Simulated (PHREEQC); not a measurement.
PHREEQC input (Pitzer model, pitzer.dat):

```
SOLUTION 1
  temp 23
  units mol/kgw
  pH 7 charge
  Br 5.8
  Na 5.864
  S(6) 0.032
  Cl 0.126
  Mg 0.063
END
```

Output (species under 1e-12 mol/kgw left out):

```
Initial solution 1.

-----------------------------Solution composition------------------------------

	Elements           Molality       Moles

	Br                5.800e+00   5.800e+00
	Cl                1.260e-01   1.260e-01
	Mg                6.300e-02   6.300e-02
	Na                5.864e+00   5.864e+00
	S(6)              3.200e-02   3.200e-02

----------------------------Description of solution----------------------------

                                       pH  =   5.367      Charge balance
                                       pe  =   4.000
    Specific Conductance (µS/cm,  23°C)  = 231042
                        Density (g/cm³)  =   1.38184
                               Volume (L)  =   1.16318
                        Activity of water  =   0.741
                 Ionic strength (mol/kgw)  =   6.085e+00
                       Mass of water (kg)  =   1.000e+00
                 Total alkalinity (eq/kg)  =   4.645e-17
                       Temperature (°C)  =  23.00
                  Electrical balance (eq)  =   2.918e-13
 Percent error, 100*(Cat-|An|)/(Cat+|An|)  =   0.00
                               Iterations  =  13
                         Gamma iterations  =   6
                      Osmotic coefficient  =   1.39930
                         Density of water  =   0.99754
                                  Total H  = 1.110124e+02
                                  Total O  = 5.563422e+01

----------------------------Distribution of species----------------------------

                                                    MacInnes  MacInnes
                                MacInnes       Log       Log       Log    mole V
   Species          Molality    Activity  Molality  Activity     Gamma  cm³/mol

   H+              4.622e-07   4.295e-06    -6.335    -5.367     0.968      0.00
   OH-             8.354e-09   1.497e-09    -8.078    -8.825    -0.747      4.70
   H2O             5.551e+01   7.411e-01     1.744    -0.130     0.000     18.06
Br            5.800e+00
   Br-             5.800e+00   4.596e+00     0.763     0.662    -0.101     26.07
Cl            1.260e-01
   Cl-             1.260e-01   7.703e-02    -0.900    -1.113    -0.214     20.06
Mg            6.300e-02
   Mg+2            6.300e-02   1.234e+00    -1.201     0.091     1.292    -17.70
   MgOH+           5.807e-07   2.772e-07    -6.236    -6.557    -0.321     (0)
Na            5.864e+00
   Na+             5.864e+00   1.185e+01     0.768     1.074     0.306      1.23
S(6)          3.200e-02
   SO4-2           3.200e-02   1.529e-04    -1.495    -3.816    -2.321     26.27
   HSO4-           1.269e-07   5.920e-08    -6.897    -7.228    -0.331     41.91

------------------------------Saturation indices-------------------------------

  Phase               SI** log IAP   log K(296 K,   1 atm)

  Bischofite       -7.53     -2.92    4.62  MgCl2:6H2O
  Brucite          -6.65    -17.56  -10.90  Mg(OH)2
  Epsomite         -2.77     -4.64   -1.86  MgSO4:7H2O
  H2O(g)           -1.68     -0.13    1.55  H2O
  Halite           -1.62     -0.04    1.58  NaCl
  Hexahydrite      -2.94     -4.51   -1.56  MgSO4:6H2O
  Kieserite        -3.62     -3.85   -0.23  MgSO4:H2O
  Leonhardite      -3.36     -4.24   -0.89  MgSO4:4H2O
  MgCl2_2H2O      -17.12     -2.40   14.72  MgCl2:2H2O
  MgCl2_4H2O       -9.67     -2.66    7.02  MgCl2:4H2O
  Mirabilite       -1.64     -2.97   -1.33  Na2SO4:10H2O
  Pentahydrite     -3.09     -4.37   -1.28  MgSO4:5H2O
  Thenardite       -1.38     -1.67   -0.29  Na2SO4

**For a gas, SI = log10(fugacity). Fugacity = pressure * phi / 1 atm.
  For ideal gases, phi = 1.
```

This is a speciation only: nothing precipitates in the calculation. Rows of some solids may be left out of the saturation table. The pe isn't typed and stays at its default of 4, so the indices of metals, sulfur and redox gases mean little.
